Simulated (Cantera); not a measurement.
## Metals in furnace atmospheres: Pb + NH3 + CO

A closed system holds: 1 mol Pb, 0.14 mol NH3, 4 mol CO, at 540 Pa.

These are equilibrium values from Cantera (NASA tables, ideal gas, pure condensed phases), not measurements of a reactor. Candidate condensed phases: C, C6H6, C7H8, C8H18, H2O, Pb, PbO, PbO2, Pb3O4; 139 gas species. Rates play no part.

```csv
T (K),x CO,x Pb,x H2,x N2,x H,x CO2,n C(graphite),n Pb(l)
1150,0.884,0.0537,0.0464,0.0155,2.19e-7,0.000167,0.000794,0.757
1250,0.758,0.189,0.0398,0.0133,1.31e-6,2.98e-5,0,0
1350,0.758,0.189,0.0398,0.0133,6.47e-6,9.04e-6,0,0
1450,0.758,0.189,0.0398,0.0133,2.57e-5,7.07e-6,0,0
1550,0.758,0.189,0.0397,0.0133,8.54e-5,6.41e-6,0,0
1650,0.757,0.189,0.0396,0.0133,0.000246,5.89e-6,0,0
1750,0.757,0.189,0.0394,0.0133,0.000629,5.48e-6,0,0
```
x: gas mole fraction; n: condensed amount in mol.

At 1150 K the condensed part is C(graphite) + Pb(l). From 1250 K to 1750 K nothing is condensed. The main Pb-bearing gas is Pb throughout.
